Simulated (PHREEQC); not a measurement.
0.67 mol of Quartz (SiO2) reacts with 1 kg of water at 80 °C by the database's rate law, with 1.4 m² per mol, salt factor 1. Oxygen is held at 0.21 atm. CO2 is held at log p = -1.5 (atm). Nothing may precipitate in this run.

Model: ion-association model, phreeqc.dat, run in PHREEQC.

| time (s) | pH | dissolved Si (mol/kgw) | SI of Quartz |
|---|---|---|---|
| 200000 | 4.87 | 1.09e-6 | -2.67 |
| 317000 | 4.87 | 1.72e-6 | -2.47 |
| 502000 | 4.87 | 2.72e-6 | -2.27 |
| 796000 | 4.87 | 4.31e-6 | -2.07 |
| 1260000 | 4.87 | 6.80e-6 | -1.87 |
| 2000000 | 4.87 | 1.08e-5 | -1.67 |
| 3170000 | 4.87 | 1.69e-5 | -1.47 |
| 5020000 | 4.87 | 2.66e-5 | -1.28 |
| 7960000 | 4.87 | 4.15e-5 | -1.09 |
| 1.26e7 | 4.87 | 6.41e-5 | -0.90 |
| 2.00e7 | 4.87 | 9.78e-5 | -0.71 |
| 3.17e7 | 4.87 | 0.000146 | -0.54 |
| 5.02e7 | 4.87 | 0.000211 | -0.38 |
| 7.96e7 | 4.87 | 0.000291 | -0.24 |
| 1.26e8 | 4.87 | 0.000375 | -0.13 |
| 2.00e8 | 4.87 | 0.000446 | -0.05 |

Species that the database lacks are ignored. Away from 25 °C the constants follow the database's enthalpies or fits; those with neither stay at their 25 °C values.
